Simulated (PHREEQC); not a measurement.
Dissolve 45 mmol/kgw CuCl2, 7.2 mmol/kgw H2SO4 and 1.1 mmol/kgw FeCl3 at 25 °C. It is in equilibrium with CO2 at log p = -1 (atm). Otherwise closed; pH follows from the charge balance.

Computed with PHREEQC (ion-association model, wateq4f.dat).

Give the saturation index SI = log(IAP/K) of Goethite (FeOOH), Hematite (Fe2O3), Chalcanthite (CuSO4:5H2O), Fe(OH)3(a) (Fe(OH)3), Tenorite (CuO), before anything precipitates. Which could form?

Goethite +2.48; Hematite +6.97; Chalcanthite -2.25; Fe(OH)3(a) -3.41; Tenorite -5.53. Supersaturated: Goethite, Hematite. (pH 1.97.)

A positive SI says that a solid can form, not how fast.
